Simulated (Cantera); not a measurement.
**Ignition delay**

Mixture: 9.57 % C₂H₄, 13.7 % O₂, 76.6 % N₂, 0.191 % H₂, equivalence ratio 2.1, at 3750 Torr, adiabatic and at constant pressure. Ignition delay is the time to a rise of 400 K.

Detailed kinetics in Cantera: GRI-Mech 3.0 (53 species, 325 reactions). GRI-Mech 3.0 was tuned for natural gas; its chemistry of ethylene as a main component is partial and can be far from experiment.

```
T0 (K)  delay (ms)
------  ----------
1025          18.6
1075          8.07
1125          3.06
1175          1.00
1225         0.313
1275         0.108
1325        0.0434
```

```yaml
apparent activation energy between 1225 and 1325 K: 270 kJ/mol
```
